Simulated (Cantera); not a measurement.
An isothermal, constant-pressure homogeneous reactor starts with 0.338 % C2H4, 0.229 % O2, 99.4 % N2, at 1400 K and 1800 Torr.

Model: GRI-Mech 3.0 (53 species, 325 reactions), integrated in Cantera. GRI-Mech 3.0 was tuned for natural gas; its chemistry of ethylene as a main component is partial and can be far from experiment. GRI-Mech 3.0 stops at C3 and has no aromatics, soot or wall deposition, so with more carbon than oxygen in the feed, carbon stays in small species such as C2H2 where larger ones or solid carbon would form.

Problem. Predict: x(C2H4) at 70.0 s; x(CH2CO) at 70.0 s; x(OH) at 70.0 s; x(CO2) at 70.0 s; x(HCN) at 70.0 s.

Solution. 
| Property | Value |
|---|---|
| x(C2H4) at 70.0 s | 1.16e-5 (gas-phase equilibrium 2.49e-7) |
| x(CH2CO) at 70.0 s | 5.13e-8 (gas-phase equilibrium 8.29e-11) |
| x(OH) at 70.0 s | 1.21e-9 (gas-phase equilibrium <1e-12) |
| x(CO2) at 70.0 s | 0.000405 (gas-phase equilibrium 2.11e-9) |
| x(HCN) at 70.0 s | 1.66e-6 (gas-phase equilibrium 0.00212) |
